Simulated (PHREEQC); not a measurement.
Predominance of Al at 25 °C: total Al 0.0005 mol/kgw, Cl 0.00062, in an inert sodium salt; pH is set by adding NaOH or an inert acid, and the ionic strength runs from 0.0044 to 0.026 mol/kgw over the map. No CO2 enters from the air. The second axis is log10 of total F in mol/kgw; Al is present as Al, under 0.21 atm of O2. Only these solids could form: Gibbsite.  Each point names the form that holds most of the Al.

The numbers come from PHREEQC with the ion-association model, wateq4f.dat.

Question: Which form predominates at each of these points? (1) pH 10.12, log total F -6.6; (2) pH 12, log total F -6.1; (3) pH 12, log total F -6.6; (4) pH 9.5, log total F -7.1; (5) pH 2, log total F -6.1; (6) pH 3.25, log total F -7.6.

Answer: (1) Gibbsite (solid); (2) Al(OH)4-; (3) Al(OH)4-; (4) Gibbsite (solid); (5) Al+3; (6) Al+3.

Phases and species missing from the database can't appear, and slow reactions may keep a real system off this map. Fluoro complexes past AlF4- and FeF3 are missing from the database.
